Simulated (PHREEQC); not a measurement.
Synthetic water in mg/kgw, 82 °C, pH 2.94, pe 10.3: Na 336; K 8.84; Ca 782; Mg 262; Cl 452; S(6) as SO4 3960; Fe(3) 308; Zn 25.2; Ba 4.48.

Valence states are taken as typed.

Equilibrium calculation in PHREEQC: ion-association model, wateq4f.dat.

Precipitation was switched off in this run.

**Question.** Predict the ionic strength, charge-balance error.

**Answer.** ionic strength 0.0908 mol/kgw; charge-balance error -1.4 %.

**Question.** In which forms is K present?

**Answer.** K+ 91 %, KSO4- 9.2 % of the K.

Examples of supersaturated solids here: Barite, Jarosite-K. Others may be too. Complexes and solids missing from the database can't appear. At this temperature some constants are extrapolated from 25 °C, and those without enthalpy data are left unchanged.
